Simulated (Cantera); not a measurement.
Cantera with NASA thermochemical tables; ideal gases at 1 bar, condensed phases pure. Values are per mole of reaction as written; species without (g) are pure solids or liquids, kept so even where they would boil at 1 bar.

4 FeCl3 + C = CCl4(g) + 4 FeCl2

```csv
T (K),ΔH° (kJ),ΔS° (J/K),ΔG° (kJ),log10 K,condensed phases
575,122.3,181.2,18.1,-1.65,"FeCl3(s), C(graphite), FeCl2(s)"
600,-53.0,-122.5,20.5,-1.79,"FeCl3(l), C(graphite), FeCl2(s)"
625,-56.0,-127.4,23.6,-1.98,"FeCl3(l), C(graphite), FeCl2(s)"
650,___,___,___,___,"FeCl3(l), C(graphite), FeCl2(s)"
675,___,___,___,___,"FeCl3(l), C(graphite), FeCl2(s)"
700,-64.7,-140.6,33.7,-2.52,"FeCl3(l), C(graphite), FeCl2(s)"
725,-67.5,-144.6,37.3,-2.69,"FeCl3(l), C(graphite), FeCl2(s)"
750,-70.4,-148.4,40.9,-2.85,"FeCl3(l), C(graphite), FeCl2(s)"
775,-73.2,-152.1,44.7,-3.01,"FeCl3(l), C(graphite), FeCl2(s)"
```

Q: Complete the blanks.

A: 
- 650, ΔH° (kJ): -58.9
- 650, ΔS° (J/K): -132.0
- 650, ΔG° (kJ): 26.9
- 650, log10 K: -2.16
- 675, ΔH° (kJ): -61.8
- 675, ΔS° (J/K): -136.4
- 675, ΔG° (kJ): 30.2
- 675, log10 K: -2.34
